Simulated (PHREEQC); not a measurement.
2.6 g of hydrous ferric oxide (600 m²/g; 0.2 weak and 0.005 strong sites per Fe, Dzombak-Morel constants, diffuse double layer) in 1 kg of water with 0.001 mol/kgw of an inert sodium salt and 0.0046 mol MgCl2 and 3.6e-05 mol CuSO4, at 25 °C; the pH is set by adding NaOH or the inert anion's acid. Oxygen alone is held at its pressure in air (log pO2 = -0.68). No CO2 enters from the air. Precipitation was switched off in this run.

Equilibrium calculation in PHREEQC: ion-association model, wateq4f.dat.

Question: Predict Mg sorbed (%), S sorbed (%), surface charge σ (C/m²) at pH = 6.33, 7.67.

Answer: 
```json
[
 {"pH": "6.33", "Mg sorbed (%)": "0.4", "S sorbed (%)": "94.6", "surface charge σ (C/m²)": "0.042"},
 {"pH": "7.67", "Mg sorbed (%)": "26.7", "S sorbed (%)": "30.1", "surface charge σ (C/m²)": "0.015"}
]
```

Along this series the solution becomes supersaturated in solids that the run did not let form, among them Brucite, Cu(OH)2. Species that the database lacks are ignored. The database's constant for dissolved Cu(OH)2 is higher than later reviews accept. The oxide is taken as insoluble; below pH 4 it would dissolve.
